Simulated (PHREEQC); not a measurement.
Part of a PHREEQC output (ion-association model, wateq4f.dat) (species under 1e-09 mol/kgw left out):

```
Initial solution 1.

-----------------------------Solution composition------------------------------

	Elements           Molality       Moles

	K                 6.100e-03   6.100e-03
	N(-3)             2.850e-01   2.850e-01
	Na                2.400e-03   2.400e-03
	P                 4.250e-03   4.250e-03
	S(6)              2.150e-01   2.150e-01

----------------------------Description of solution----------------------------

                                       pH  =   1.568      Charge balance
                                       pe  =   4.000
                        Activity of water  =   0.991
                 Ionic strength (mol/kgw)  =   3.463e-01
                       Mass of water (kg)  =   1.000e+00
                 Total alkalinity (eq/kg)  =  -1.408e-01
                       Temperature (°C)  =  50.00
                  Electrical balance (eq)  =  -1.454e-14
 Percent error, 100*(Cat-|An|)/(Cat+|An|)  =  -0.00
                               Iterations  =  11
                                  Total H  = 1.123017e+02
                                  Total O  = 5.638322e+01

----------------------------Distribution of species----------------------------

                                               Log       Log       Log    mole V
   Species          Molality    Activity  Molality  Activity     Gamma  cm³/mol

   H+              3.516e-02   2.705e-02    -1.454    -1.568    -0.114      0.00
   H2O             5.551e+01   9.915e-01     1.744    -0.004     0.000     18.23
K             6.100e-03
   K+              5.334e-03   3.512e-03    -2.273    -2.454    -0.181     (0)
   KSO4-           7.661e-04   5.387e-04    -3.116    -3.269    -0.153     (0)
N(-3)         2.850e-01
   NH4+            2.384e-01   1.717e-01    -0.623    -0.765    -0.143     (0)
   NH4SO4-         4.657e-02   3.230e-02    -1.332    -1.491    -0.159     (0)
   NH3             1.835e-08   1.835e-08    -7.736    -7.736     0.000     (0)
Na            2.400e-03
   Na+             2.212e-03   1.564e-03    -2.655    -2.806    -0.150     (0)
   NaSO4-          1.884e-04   1.325e-04    -3.725    -3.878    -0.153     (0)
P             4.250e-03
   H3PO4           3.285e-03   3.558e-03    -2.483    -2.449     0.035     (0)
   H2PO4-          9.649e-04   6.785e-04    -3.016    -3.168    -0.153     (0)
   HPO4-2          7.663e-09   1.772e-09    -8.116    -8.751    -0.636     (0)
S(6)          2.150e-01
   HSO4-           1.023e-01   6.960e-02    -0.990    -1.157    -0.167     (0)
   SO4-2           6.517e-02   1.460e-02    -1.186    -1.836    -0.650     (0)
   NH4SO4-         4.657e-02   3.230e-02    -1.332    -1.491    -0.159     (0)
   KSO4-           7.661e-04   5.387e-04    -3.116    -3.269    -0.153     (0)
   NaSO4-          1.884e-04   1.325e-04    -3.725    -3.878    -0.153     (0)

------------------------------Saturation indices-------------------------------

  Phase               SI** log IAP   log K(323 K,   1 atm)

  H2(g)           -11.14    -14.39   -3.25  H2
  H2O(g)           -0.92     -0.00    0.91  H2O
  Mirabilite       -7.45     -7.48   -0.04  Na2SO4:10H2O
  NH3(g)           -9.04     -7.74    1.31  NH3
  O2(g)           -53.14    -56.17   -3.03  O2
  Thenardite       -7.24     -7.45   -0.21  Na2SO4

**For a gas, SI = log10(fugacity). Fugacity = pressure * phi / 1 atm.
  For ideal gases, phi = 1.
```

### Question
What share of the Na does its main species hold, and what mean charge does dissolved Na carry?

### Answer
Na+ holds 92 % of the Na; over all its species the charge per Na is 0.84.

This is a speciation only: nothing precipitates in the calculation. Species that the database lacks are ignored. H3PO4, which wateq4f.dat lacks, is added to it with the constant of phreeqc.dat. At this temperature some constants are extrapolated from 25 °C, and those without enthalpy data are left unchanged. Rows of some solids may be left out of the saturation table. The pe isn't typed and stays at its default of 4, so the indices of metals, sulfur and redox gases mean little. Solids whose constants lack an enthalpy keep their 25 °C log K in the table.
